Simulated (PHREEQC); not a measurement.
Part of a PHREEQC output (ion-association model, wateq4f.dat) (species under 1e-09 mol/kgw left out):

```
Initial solution 1.

-----------------------------Solution composition------------------------------

	Elements           Molality       Moles

	Ca                1.300e-03   1.300e-03
	Cl                2.600e-03   2.600e-03
	Cu(2)             2.450e-03   2.450e-03
	Na                2.650e-04   2.650e-04
	P                 2.650e-04   2.650e-04
	S(6)              2.450e-03   2.450e-03

----------------------------Description of solution----------------------------

                                       pH  =   5.125      Charge balance
                                       pe  =   4.000
                        Activity of water  =   1.000
                 Ionic strength (mol/kgw)  =   1.188e-02
                       Mass of water (kg)  =   1.000e+00
                 Total alkalinity (eq/kg)  =   4.642e-14
                       Temperature (°C)  =  20.00
                  Electrical balance (eq)  =   6.035e-14
 Percent error, 100*(Cat-|An|)/(Cat+|An|)  =   0.00
                               Iterations  =  12
                                  Total H  = 1.110130e+02
                                  Total O  = 5.551708e+01

----------------------------Distribution of species----------------------------

                                               Log       Log       Log    mole V
   Species          Molality    Activity  Molality  Activity     Gamma  cm³/mol

   H+              8.247e-06   7.492e-06    -5.084    -5.125    -0.042      0.00
   OH-             1.014e-09   9.061e-10    -8.994    -9.043    -0.049     (0)
   H2O             5.551e+01   9.999e-01     1.744    -0.000     0.000     18.05
Ca            1.300e-03
   Ca+2            1.121e-03   7.318e-04    -2.951    -3.136    -0.185     (0)
   CaSO4           1.743e-04   1.747e-04    -3.759    -3.758     0.001     (0)
   CaH2PO4+        4.361e-06   3.921e-06    -5.360    -5.407    -0.046     (0)
   CaHPO4          6.768e-07   6.787e-07    -6.170    -6.168     0.001     (0)
   CaHSO4+         8.070e-09   7.227e-09    -8.093    -8.141    -0.048     (0)
Cl            2.600e-03
   Cl-             2.592e-03   2.317e-03    -2.586    -2.635    -0.049     (0)
   CuCl+           7.498e-06   6.710e-06    -5.125    -5.173    -0.048     (0)
   CuCl2           7.880e-09   7.902e-09    -8.103    -8.102     0.001     (0)
Cu(2)         2.450e-03
   Cu+2            2.097e-03   1.380e-03    -2.678    -2.860    -0.182     (0)
   CuSO4           3.405e-04   3.414e-04    -3.468    -3.467     0.001     (0)
   CuCl+           7.498e-06   6.710e-06    -5.125    -5.173    -0.048     (0)
   CuOH+           2.058e-06   1.842e-06    -5.686    -5.735    -0.048     (0)
   Cu2(OH)2+2      1.393e-06   8.962e-07    -5.856    -6.048    -0.192     (0)
   Cu(OH)2         5.123e-07   5.137e-07    -6.291    -6.289     0.001     (0)
   CuCl2           7.880e-09   7.902e-09    -8.103    -8.102     0.001     (0)
Na            2.650e-04
   Na+             2.634e-04   2.362e-04    -3.579    -3.627    -0.047     (0)
   NaSO4-          1.600e-06   1.438e-06    -5.796    -5.842    -0.046     (0)
P             2.650e-04
   H2PO4-          2.569e-04   2.309e-04    -3.590    -3.637    -0.046     (0)
   CaH2PO4+        4.361e-06   3.921e-06    -5.360    -5.407    -0.046     (0)
   HPO4-2          2.862e-06   1.860e-06    -5.543    -5.730    -0.187     (0)
   CaHPO4          6.768e-07   6.787e-07    -6.170    -6.168     0.001     (0)
   H3PO4           2.391e-07   2.397e-07    -6.621    -6.620     0.001     (0)
S(6)          2.450e-03
   SO4-2           1.933e-03   1.255e-03    -2.714    -2.901    -0.188     (0)
   CuSO4           3.405e-04   3.414e-04    -3.468    -3.467     0.001     (0)
   CaSO4           1.743e-04   1.747e-04    -3.759    -3.758     0.001     (0)
   NaSO4-          1.600e-06   1.438e-06    -5.796    -5.842    -0.046     (0)
   HSO4-           9.163e-07   8.214e-07    -6.038    -6.085    -0.047     (0)
   CaHSO4+         8.070e-09   7.227e-09    -8.093    -8.141    -0.048     (0)

------------------------------Saturation indices-------------------------------

  Phase               SI** log IAP   log K(293 K,   1 atm)

  Antlerite         0.73      9.02    8.29  Cu3(OH)4SO4
  Atacamite        -0.55      7.02    7.57  Cu2(OH)3Cl
  Brochantite       1.07     16.41   15.34  Cu4(OH)6SO4
  Chalcanthite     -3.10     -5.76   -2.66  CuSO4:5H2O
  Cu(OH)2          -1.44      7.39    8.83  Cu(OH)2
  Cu3(PO4)2         2.28    -34.57  -36.85  Cu3(PO4)2
  Cu3(PO4)2:3H2O    0.55    -34.57  -35.12  Cu3(PO4)2:3H2O
  CuOCuSO4        -10.35      1.63   11.97  CuO:CuSO4
  CuSO4            -9.00     -5.76    3.24  CuSO4
  Gypsum           -1.46     -6.04   -4.58  CaSO4:2H2O
  H2(g)           -18.25    -21.38   -3.13  H2
  H2O(g)           -1.64     -0.00    1.64  H2O
  Halite           -7.83     -6.26    1.57  NaCl
  Hydroxyapatite   -9.40    -12.37   -2.97  Ca5(PO4)3OH
  Langite          -0.87     16.41   17.29  Cu4(OH)6SO4:H2O
  Melanothallite  -12.01     -8.13    3.88  CuCl2
  Mirabilite       -8.80    -10.16   -1.35  Na2SO4:10H2O
  O2(g)           -48.41    -51.26   -2.85  O2
  Portlandite     -16.07      7.12   23.19  Ca(OH)2
  Tenorite         -0.42      7.39    7.81  CuO
  Thenardite       -9.98    -10.15   -0.17  Na2SO4

**For a gas, SI = log10(fugacity). Fugacity = pressure * phi / 1 atm.
  For ideal gases, phi = 1.
```

Task: What share of the S does its main species hold, and what mean charge does dissolved S carry?

Result: SO4-2 holds 79 % of the S; over all its species the charge per S is -1.58.

Precipitation was switched off in this run. Examples of supersaturated solids here: Brochantite, Antlerite. Others may be too. H3PO4, which wateq4f.dat lacks, is added to it with the constant of phreeqc.dat. The database has no phosphate complexes of Cu. Rows of some solids may be left out of the saturation table. The pe isn't typed and stays at its default of 4, so the indices of metals, sulfur and redox gases mean little.
